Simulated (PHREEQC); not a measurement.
A made-up water analysis in mg/L, 20 °C, pH 6.83, pe 12.5:

```csv
constituent,mg/L
Na,126
K,8.65
Ca,352
Mg,209
Cl,345
S(6) as SO4,659
Alkalinity as HCO3,1020
B,3.1
Cd,62.2
Sr,8
Ba,2.75
```

Valence states are taken as typed.

Computed with PHREEQC (ion-association model, phreeqc.dat).

This is a speciation only: nothing precipitates in the calculation.

Problem. Estimate the ionic strength.

Solution. ionic strength 0.0531 mol/kgw.

Problem. In which forms is Ba present?

Solution. Ba+2 67 %, BaSO4 29 %, BaHCO3+ 3.8 % of the Ba.

Examples of supersaturated solids here: Otavite, Barite. Others may be too. Complexes and solids missing from the database can't appear. The database's cadmium carbonate complexes are estimates of doubtful size.
